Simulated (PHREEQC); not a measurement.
Part of a PHREEQC output (ion-association model, phreeqc.dat) (species under 1e-09 mol/kgw left out):

```
Initial solution 1.

-----------------------------Solution composition------------------------------

	Elements           Molality       Moles

	F                 9.430e-02   9.430e-02
	N(-3)             3.800e-02   3.800e-02
	Si                5.000e-05   5.000e-05

----------------------------Description of solution----------------------------

                                       pH  =   2.923      Charge balance
                                       pe  =   4.000
    Specific Conductance (µS/cm,  25°C)  = 4517
                        Density (g/cm³)  =   0.99818
                               Volume (L)  =   1.00436
                        Activity of water  =   0.998
                 Ionic strength (mol/kgw)  =   3.943e-02
                       Mass of water (kg)  =   1.000e+00
                 Total alkalinity (eq/kg)  =  -5.630e-02
                       Temperature (°C)  =  25.00
                  Electrical balance (eq)  =  -4.239e-16
 Percent error, 100*(Cat-|An|)/(Cat+|An|)  =  -0.00
                               Iterations  =  17
                                  Total H  = 1.112205e+02
                                  Total O  = 5.550622e+01

----------------------------Distribution of species----------------------------

                                               Log       Log       Log    mole V
   Species          Molality    Activity  Molality  Activity     Gamma  cm³/mol

   H+              1.382e-03   1.193e-03    -2.860    -2.923    -0.064      0.00
   H2O             5.551e+01   9.978e-01     1.744    -0.001     0.000     18.07
F             9.430e-02
   HF              4.855e-02   4.899e-02    -1.314    -1.310     0.004     12.50
   F-              3.311e-02   2.739e-02    -1.480    -1.562    -0.082     -1.16
   HF2-            6.168e-03   5.148e-03    -2.210    -2.288    -0.078     22.22
   SiF6-2          5.000e-05   2.475e-05    -4.301    -4.607    -0.305     43.20
N(-3)         3.800e-02
   NH4+            3.800e-02   3.110e-02    -1.420    -1.507    -0.087     18.10
   NH3             1.472e-08   1.486e-08    -7.832    -7.828     0.004     24.42
Si            5.000e-05
   SiF6-2          5.000e-05   2.475e-05    -4.301    -4.607    -0.305     43.20

------------------------------Saturation indices-------------------------------

  Phase               SI** log IAP   log K(298 K,   1 atm)

  Chalcedony      -10.17    -13.72   -3.55  SiO2
  H2(g)           -13.90    -17.00   -3.10  H2
  H2O(g)           -1.50     -0.00    1.50  H2O
  NH3(g)           -9.62     -7.83    1.80  NH3
  O2(g)           -55.50    -58.39   -2.89  O2
  Quartz           -9.74    -13.72   -3.98  SiO2
  SiO2(a)         -11.01    -13.72   -2.71  SiO2

**For a gas, SI = log10(fugacity). Fugacity = pressure * phi / 1 atm.
  For ideal gases, phi = 1.
```

### Question
What share of the F does its main species hold, and what mean charge does dissolved F carry?

### Answer
HF holds 51 % of the F; over all its species the charge per F is -0.42.

No solid was allowed to form. SiF6-2 is the database's only silicon fluoride. Rows of some solids may be left out of the saturation table. The pe isn't typed and stays at its default of 4, so the indices of metals, sulfur and redox gases mean little. The printed conductance leaves out ions that have no diffusion coefficient in the database.
